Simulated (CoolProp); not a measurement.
Properties of CF3OCH3 (HFE-143m) at several states.

Model: reference Helmholtz-energy equation of state, Akasaka 2012, in CoolProp.

```json
[
 {"T (K)": "329.9", "p (kPa)": "19.9", "phase": "gas", "density (kg/m³)": "0.7282", "cp (kJ/(kg K))": "0.9732", "speed of sound (m/s)": "172.7"},
 {"T (K)": "397.3", "p (kPa)": "68.2", "phase": "gas", "density (kg/m³)": "2.077", "cp (kJ/(kg K))": "1.088", "speed of sound (m/s)": "188.2"},
 {"T (K)": "348.4", "p (kPa)": "173", "phase": "gas", "density (kg/m³)": "6.121", "cp (kJ/(kg K))": "1.022", "speed of sound (m/s)": "174.3"}
]
```
